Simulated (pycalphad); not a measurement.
All values are pycalphad results on the COST 507 light-alloy database (1999) (1 atm), not direct measurements. These are 1990s assessments: newer ones move some temperatures and phases. Amounts are mole fractions of atoms. Kinetics are ignored, which matters at the lower temperatures.

### Question
Give the equilibrium state of Mg-15.68Cu-8.012Si (wt.%) at 370 K.

### Answer
HCP_A3, fraction 0.565, with <0.01 Cu, <0.01 Si wt.%; MG2SI, fraction 0.233, with no Cu, 36.6 Si wt.%; CUMG2, fraction 0.202, with 56.7 Cu, no Si wt.%.

### Question
Give the equilibrium state of Mg-15.68Cu-8.012Si (wt.%) at 1050 K.

### Answer
LIQUID, fraction 0.978, with 16.0 Cu, 7.4 Si wt.%; MG2SI, fraction 0.022, with no Cu, 36.6 Si wt.%.

Database names, with the compositions (at.%) that they take in these runs: MG2SI: Mg 67 Si 33; CUMG2: Mg 67 Cu 33. HCP_A3 is hcp. An entry "none" or "no" means that the model of the phase leaves that element out.
